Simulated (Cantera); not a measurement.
# Reactions in the system Cr-H-N-O

Standard-state values (1 bar) from the NASA 1993 polynomials, evaluated with Cantera. Values are per mole of reaction as written; species without (g) are pure solids or liquids, kept so even where they would boil at 1 bar.

3 H₂(g) + 2 N(g) + Cr₂O₃ = 2 CrN + 3 H₂O(g)

```csv
T (K),ΔH° (kJ),ΔS° (J/K),ΔG° (kJ),log10 K
725,-787.8,-174.5,-661.3,47.65
825,-791.4,-179.2,-643.6,40.75
925,-794.8,-182.9,-625.5,35.32
1025,-797.8,-186.0,-607.1,30.94
1125,-800.5,-188.5,-588.3,27.32
1225,-802.9,-190.6,-569.4,24.28
1325,-805.0,-192.3,-550.2,21.69
1425,-807.0,-193.7,-530.9,19.46
1525,-808.7,-194.9,-511.5,17.52
1625,-810.1,-195.8,-492.0,15.81
```

2 NH₃(g) + 4 CrO₃(g) = 3 H₂(g) + 2 Cr₂N + 4 O₃(g)

| T (K) | ΔH° (kJ) | ΔS° (J/K) | ΔG° (kJ) | log10 K |
|---|---|---|---|---|
| 725 | 1610.2 | 92.6 | 1543.1 | -111.17 |
| 825 | 1616.8 | 101.1 | 1533.4 | -97.08 |
| 925 | 1623.3 | 108.6 | 1522.9 | -86.00 |
| 1025 | 1630.0 | 115.5 | 1511.7 | -77.03 |
| 1125 | 1636.7 | 121.7 | 1499.8 | -69.64 |
| 1225 | 1643.5 | 127.4 | 1487.4 | -63.42 |
| 1325 | 1650.5 | 132.9 | 1474.3 | -58.12 |
| 1425 | 1658.1 | 138.5 | 1460.8 | -53.55 |
| 1525 | 1666.3 | 144.1 | 1446.7 | -49.55 |
| 1625 | 1675.5 | 149.9 | 1432.0 | -46.03 |
